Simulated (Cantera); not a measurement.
# Premixed flame

A freely propagating, adiabatic, planar premixed flame of 10.0 % C2H6, 25.0 % O2, 65.0 % N2, equivalence ratio 1.4, unburnt at 575 K and 1.00 bar; mixture-averaged transport, grid criteria slope 0.08 and curve 0.16, no radiation.

Computed with Cantera and GRI-Mech 3.0 (53 species, 325 reactions). Burning velocities carry a grid error of a few per cent, more on coarse grids.

| z (mm) | T (K) | u (m/s) | x C2H6 | x O2 | x H2 | x H2O | x HCN | x NO |
|---|---|---|---|---|---|---|---|---|
| -0.735 | 575 | 1.60 | 0.0998 | 0.249 | 0.00266 | 3.68e-5 | <1e-8 | <1e-8 |
| -0.490 | 577 | 1.62 | 0.0992 | 0.248 | 0.00811 | 0.000407 | <1e-8 | <1e-8 |
| -0.368 | 585 | 1.65 | 0.0984 | 0.245 | 0.0151 | 0.00179 | 3.14e-8 | 3.81e-8 |
| -0.245 | 656 | 1.89 | 0.0947 | 0.235 | 0.0294 | 0.0113 | 4.22e-7 | 4.13e-7 |
| -0.123 | 1152 | 3.49 | 0.0631 | 0.179 | 0.0532 | 0.0636 | 5.93e-6 | 5.89e-6 |
| -0.0613 | 1620 | 5.12 | 0.0229 | 0.120 | 0.0650 | 0.111 | 1.57e-5 | 1.47e-5 |
| 0 | 2023 | 6.60 | 0.00135 | 0.0609 | 0.0689 | 0.154 | 3.34e-5 | 3.10e-5 |
| 0.0613 | 2240 | 7.36 | 9.84e-6 | 0.0263 | 0.0655 | 0.176 | 4.77e-5 | 5.76e-5 |
| 0.123 | 2320 | 7.63 | 6.77e-8 | 0.0114 | 0.0623 | 0.185 | 4.44e-5 | 8.72e-5 |
| 0.245 | 2358 | 7.72 | <1e-8 | 0.00346 | 0.0610 | 0.186 | 2.22e-5 | 0.000127 |
| 0.490 | 2378 | 7.76 | <1e-8 | 0.00192 | 0.0621 | 0.185 | 4.46e-6 | 0.000153 |
| 0.980 | 2401 | 7.82 | <1e-8 | 0.00155 | 0.0624 | 0.186 | 3.88e-7 | 0.000167 |
| 1.96 | 2433 | 7.91 | <1e-8 | 0.00114 | 0.0623 | 0.189 | <1e-8 | 0.000182 |
x: mole fraction of selected species; z is measured from the peak of heat release.

| Item | Result |
|---|---|
| laminar burning velocity | 160 cm/s |
| thermal thickness | 0.245 mm |
| peak x(H2) | 0.0690 |
| peak x(HCN) | 4.84e-5 |
| grid points | 150 |
